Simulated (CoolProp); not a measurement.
A single-stage vapour-compression cycle with the fluid: evaporating at 248.15 K (dew point), condensing at 273.15 K (bubble point), superheat 5 K, subcooling 5 K, compressor efficiency 0.6, no pressure losses. The same conditions are run with several fluids, on thermodynamics alone (safety and materials aside).

The numbers come from the reference Helmholtz-energy equation of state of each fluid (CH3F (R41): Lemmon 2006; R1234yf: Lemmon 2022; cis-2-butene: Lemmon 2005; R11: Jacobsen 1992; R227EA: Lemmon 2016; R13: Platzer 1990) in CoolProp. The equations of Platzer and Polt are older, rougher fits.

| fluid | cooling COP | pressure ratio | discharge temperature (K) | refrigerating effect (kJ/kg) | volumetric capacity (kJ/m³) |
|---|---|---|---|---|---|
| CH3F (R41) | 5.13 | 2.10 | 319.5 | [?] | 6650 |
| R1234yf | 5.55 | 2.57 | 290.2 | 157 | 1100 |
| cis-2-butene | 5.65 | 3.01 | 306.5 | [?] | 320 |
| R11 | [?] | 3.32 | [?] | 184 | 146 |
| R227EA | 5.53 | 2.85 | [?] | 117 | 674 |
| R13 | 4.95 | 2.00 | 294.4 | 96.1 | 5720 |

Task: Some entries are withheld; supply them.

Result: 
- CH3F (R41), refrigerating effect (kJ/kg): 357
- cis-2-butene, refrigerating effect (kJ/kg): 406
- R11, cooling COP: 5.67
- R11, discharge temperature (K): 311.6
- R227EA, discharge temperature (K): 283.9
